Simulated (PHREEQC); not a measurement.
PHREEQC input (Pitzer model, pitzer.dat):

```
SOLUTION 1
  temp 16
  units mol/kgw
  pH 7 charge
  Br 2.2
  Li 2.2
  S(6) 0.0066
  K 0.0132
END
```

Output (species under 1e-08 mol/kgw left out):

```
Initial solution 1.

-----------------------------Solution composition------------------------------

	Elements           Molality       Moles

	Br                2.200e+00   2.200e+00
	K                 1.320e-02   1.320e-02
	Li                2.200e+00   2.200e+00
	S(6)              6.600e-03   6.600e-03

----------------------------Description of solution----------------------------

                                       pH  =   6.668      Charge balance
                                       pe  =   4.000
    Specific Conductance (µS/cm,  16°C)  = 105019
                        Density (g/cm³)  =   1.12846
                               Volume (L)  =   1.05649
                        Activity of water  =   0.906
                 Ionic strength (mol/kgw)  =   2.220e+00
                       Mass of water (kg)  =   1.000e+00
                 Total alkalinity (eq/kg)  =   1.606e-16
                       Temperature (°C)  =  16.00
                  Electrical balance (eq)  =  -3.291e-14
 Percent error, 100*(Cat-|An|)/(Cat+|An|)  =  -0.00
                               Iterations  =  10
                         Gamma iterations  =   5
                      Osmotic coefficient  =   1.23568
                         Density of water  =   0.99894
                                  Total H  = 1.110124e+02
                                  Total O  = 5.553262e+01

----------------------------Distribution of species----------------------------

                                                    MacInnes  MacInnes
                                MacInnes       Log       Log       Log    mole V
   Species          Molality    Activity  Molality  Activity     Gamma  cm³/mol

   OH-             1.036e-07   2.082e-08    -6.985    -7.681    -0.697     -0.87
   H+              9.220e-08   2.147e-07    -7.035    -6.668     0.367      0.00
   H2O             5.551e+01   9.063e-01     1.744    -0.043     0.000     18.04
Br            2.200e+00
   Br-             2.200e+00   1.338e+00     0.342     0.126    -0.216     25.15
K             1.320e-02
   K+              1.320e-02   1.364e-02    -1.879    -1.865     0.014     10.21
Li            2.200e+00
   Li+             2.200e+00   4.247e+00     0.342     0.628     0.286     -0.08
S(6)          6.600e-03
   SO4-2           6.600e-03   1.596e-04    -2.180    -3.797    -1.616     20.61
   HSO4-           1.143e-08   2.553e-09    -7.942    -8.593    -0.651     40.70

------------------------------Saturation indices-------------------------------

  Phase               SI** log IAP   log K(289 K,   1 atm)

  Arcanite         -5.52     -7.53   -2.01  K2SO4
  H2O(g)           -1.78     -0.04    1.74  H2O
  Misenite        -70.70    -81.51  -10.81  K8H6(SO4)7

**For a gas, SI = log10(fugacity). Fugacity = pressure * phi / 1 atm.
  For ideal gases, phi = 1.
```

This is a speciation only: nothing precipitates in the calculation. Rows of some solids may be left out of the saturation table. The pe isn't typed and stays at its default of 4, so the indices of metals, sulfur and redox gases mean little. Solids whose constants lack an enthalpy keep their 25 °C log K in the table.
